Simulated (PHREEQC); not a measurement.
Part of a PHREEQC output (ion-association model, phreeqc.dat) (species under 1e-09 mol/kgw left out):

```
Initial solution 1.

-----------------------------Solution composition------------------------------

	Elements           Molality       Moles

	Br                8.000e-04   8.000e-04
	Ca                4.000e-04   4.000e-04
	Cd                8.900e-02   8.900e-02
	Cl                1.780e-01   1.780e-01

----------------------------Description of solution----------------------------

                                       pH  =   5.433      Charge balance
                                       pe  =   4.000
    Specific Conductance (µS/cm,  20°C)  = 6504
                        Density (g/cm³)  =   1.01252
                               Volume (L)  =   1.00382
                        Activity of water  =   0.997
                 Ionic strength (mol/kgw)  =   1.135e-01
                       Mass of water (kg)  =   1.000e+00
                 Total alkalinity (eq/kg)  =   4.906e-14
                       Temperature (°C)  =  20.00
                  Electrical balance (eq)  =  -3.183e-10
 Percent error, 100*(Cat-|An|)/(Cat+|An|)  =  -0.00
                               Iterations  =   8
                                  Total H  = 1.110124e+02
                                  Total O  = 5.550622e+01

----------------------------Distribution of species----------------------------

                                               Log       Log       Log    mole V
   Species          Molality    Activity  Molality  Activity     Gamma  cm³/mol

   H+              4.490e-06   3.688e-06    -5.348    -5.433    -0.085      0.00
   OH-             2.456e-09   1.851e-09    -8.610    -8.733    -0.123     -3.93
   H2O             5.551e+01   9.969e-01     1.744    -0.001     0.000     18.05
Br            8.000e-04
   Br-             4.071e-04   3.031e-04    -3.390    -3.518    -0.128     24.57
   CdBr+           3.920e-04   3.041e-04    -3.407    -3.517    -0.110     (0)
   CdBr2           4.712e-07   4.837e-07    -6.327    -6.315     0.011     (0)
Ca            4.000e-04
   Ca+2            4.000e-04   1.519e-04    -3.398    -3.818    -0.420    -17.49
Cd            8.900e-02
   CdCl+           5.706e-02   4.427e-02    -1.244    -1.354    -0.110      5.42
   Cd+2            1.829e-02   6.626e-03    -1.738    -2.179    -0.441    -18.33
   CdCl2           1.256e-02   1.289e-02    -1.901    -1.890     0.011     23.14
   CdCl3-          6.909e-04   5.360e-04    -3.161    -3.271    -0.110     73.43
   CdBr+           3.920e-04   3.041e-04    -3.407    -3.517    -0.110     (0)
   CdOHCl          4.321e-06   4.435e-06    -5.364    -5.353     0.011     (0)
   CdBr2           4.712e-07   4.837e-07    -6.327    -6.315     0.011     (0)
   CdOH+           1.317e-07   1.022e-07    -6.880    -6.991    -0.110     (0)
   Cd2OH+3         3.470e-08   3.533e-09    -7.460    -8.452    -0.992     (0)
Cl            1.780e-01
   Cl-             9.374e-02   7.116e-02    -1.028    -1.148    -0.120     18.18
   CdCl+           5.706e-02   4.427e-02    -1.244    -1.354    -0.110      5.42
   CdCl2           1.256e-02   1.289e-02    -1.901    -1.890     0.011     23.14
   CdCl3-          6.909e-04   5.360e-04    -3.161    -3.271    -0.110     73.43
   CdOHCl          4.321e-06   4.435e-06    -5.364    -5.353     0.011     (0)

------------------------------Saturation indices-------------------------------

  Phase               SI** log IAP   log K(293 K,   1 atm)

  Cd(OH)2          -4.96      8.69   13.65  Cd(OH)2
  H2(g)           -18.91    -21.99   -3.09  H2
  H2O(g)           -1.63     -0.00    1.63  H2O
  O2(g)           -47.18    -50.03   -2.85  O2

**For a gas, SI = log10(fugacity). Fugacity = pressure * phi / 1 atm.
  For ideal gases, phi = 1.
```

Problem. What share of the Br does its main species hold, and what mean charge does dissolved Br carry?

Solution. Br- holds 51 % of the Br; over all its species the charge per Br is -0.02.

Precipitation was switched off in this run. Rows of some solids may be left out of the saturation table. The pe isn't typed and stays at its default of 4, so the indices of metals, sulfur and redox gases mean little. The printed conductance leaves out ions that have no diffusion coefficient in the database.
